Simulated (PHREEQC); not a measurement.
**Brine**

Consider water at 25 °C with 2.3 mol/kgw Na2CO3 and 1.4 mol/kgw KCl. Closed to the air; pH follows from the charge balance.

Computed with PHREEQC (Pitzer model, pitzer.dat).

Problem. Give the saturation index SI = log(IAP/K) of Kalicinite (KHCO3), Natron (Na2CO3:10H2O), Halite (NaCl), Trona (Na3H(CO3)2:2H2O), Sylvite (KCl), Nahcolite (NaHCO3), before anything precipitates. Which could form?

Solution. Kalicinite -3.17; Natron -0.20; Halite -1.21; Trona -1.79; Sylvite -0.93; Nahcolite -1.97. All of them are undersaturated. (pH 11.99.)

In brines, pH and single-ion activities rest on the MacInnes convention.

A positive SI says that a solid can form, not how fast.
